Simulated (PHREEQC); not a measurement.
Part of a PHREEQC output (ion-association model, wateq4f.dat) (species under 1e-09 mol/kgw left out):

```
Initial solution 1.

-----------------------------Solution composition------------------------------

	Elements           Molality       Moles

	As(3)             1.500e-03   1.500e-03
	Na                1.500e-03   1.500e-03
	S(6)              7.807e-02   7.807e-02
	Zn                6.600e-05   6.600e-05

----------------------------Description of solution----------------------------

                                       pH  =   1.114      Charge balance
                                       pe  =   4.000
                        Activity of water  =   0.997
                 Ionic strength (mol/kgw)  =   1.129e-01
                       Mass of water (kg)  =   1.000e+00
                 Total alkalinity (eq/kg)  =  -1.545e-01
                       Temperature (°C)  =  25.00
                  Electrical balance (eq)  =  -3.345e-15
 Percent error, 100*(Cat-|An|)/(Cat+|An|)  =  -0.00
                               Iterations  =   9
                                  Total H  = 1.111714e+02
                                  Total O  = 5.582298e+01

----------------------------Distribution of species----------------------------

                                               Log       Log       Log    mole V
   Species          Molality    Activity  Molality  Activity     Gamma  cm³/mol

   H+              9.382e-02   7.697e-02    -1.028    -1.114    -0.086      0.00
   H2O             5.551e+01   9.970e-01     1.744    -0.001     0.000     18.07
As(3)         1.500e-03
   H3AsO3          1.428e-03   1.465e-03    -2.845    -2.834     0.011     (0)
   H4AsO3+         7.216e-05   5.588e-05    -4.142    -4.253    -0.111     (0)
Na            1.500e-03
   Na+             1.455e-03   1.128e-03    -2.837    -2.948    -0.110     (0)
   NaSO4-          4.506e-05   3.519e-05    -4.346    -4.454    -0.107     (0)
S(6)          7.807e-02
   HSO4-           6.061e-02   4.656e-02    -1.217    -1.332    -0.114     (0)
   SO4-2           1.738e-02   6.222e-03    -1.760    -2.206    -0.446     (0)
   NaSO4-          4.506e-05   3.519e-05    -4.346    -4.454    -0.107     (0)
   ZnSO4           2.228e-05   2.286e-05    -4.652    -4.641     0.011     (0)
   Zn(SO4)2-2      3.214e-06   1.156e-06    -5.493    -5.937    -0.444     (0)
Zn            6.600e-05
   Zn+2            4.051e-05   1.568e-05    -4.392    -4.805    -0.412     (0)
   ZnSO4           2.228e-05   2.286e-05    -4.652    -4.641     0.011     (0)
   Zn(SO4)2-2      3.214e-06   1.156e-06    -5.493    -5.937    -0.444     (0)

------------------------------Saturation indices-------------------------------

  Phase               SI** log IAP   log K(298 K,   1 atm)

  Arsenolite       -4.28     -5.66   -1.38  As2O3
  As_native        -5.64    -18.17  -12.53  As
  Bianchite        -5.25     -7.02   -1.76  ZnSO4:6H2O
  Claudetite       -4.32     -5.66   -1.34  As2O3
  Goslarite        -5.06     -7.02   -1.96  ZnSO4:7H2O
  H2(g)           -10.23    -13.38   -3.15  H2
  H2O(g)           -1.51     -0.00    1.51  H2O
  Mirabilite       -7.00     -8.11   -1.11  Na2SO4:10H2O
  O2(g)           -62.74    -65.63   -2.89  O2
  Thenardite       -7.92     -8.10   -0.18  Na2SO4
  Zincite(c)      -13.72     -2.58   11.14  ZnO
  Zincosite       -10.02     -7.01    3.01  ZnSO4
  Zn(OH)2-a       -15.03     -2.58   12.45  Zn(OH)2
  Zn(OH)2-b       -14.33     -2.58   11.75  Zn(OH)2
  Zn(OH)2-c       -14.78     -2.58   12.20  Zn(OH)2
  Zn(OH)2-e       -14.08     -2.58   11.50  Zn(OH)2
  Zn(OH)2-g       -14.29     -2.58   11.71  Zn(OH)2
  Zn2(OH)2SO4     -17.09     -9.59    7.50  Zn2(OH)2SO4
  Zn3O(SO4)2      -35.62    -16.60   19.02  ZnO:2ZnSO4
  Zn4(OH)6SO4     -43.15    -14.75   28.40  Zn4(OH)6SO4
  ZnMetal         -38.56    -12.80   25.76  Zn
  ZnO(a)          -13.89     -2.58   11.31  ZnO
  ZnSO4:H2O        -6.44     -7.01   -0.57  ZnSO4:H2O

**For a gas, SI = log10(fugacity). Fugacity = pressure * phi / 1 atm.
  For ideal gases, phi = 1.
```

Question: What share of the Na does its main species hold, and what mean charge does dissolved Na carry?

Answer: Na+ holds 97 % of the Na; over all its species the charge per Na is 0.94.

Precipitation was switched off in this run. Rows of some solids may be left out of the saturation table. The pe isn't typed and stays at its default of 4, so the indices of metals, sulfur and redox gases mean little.
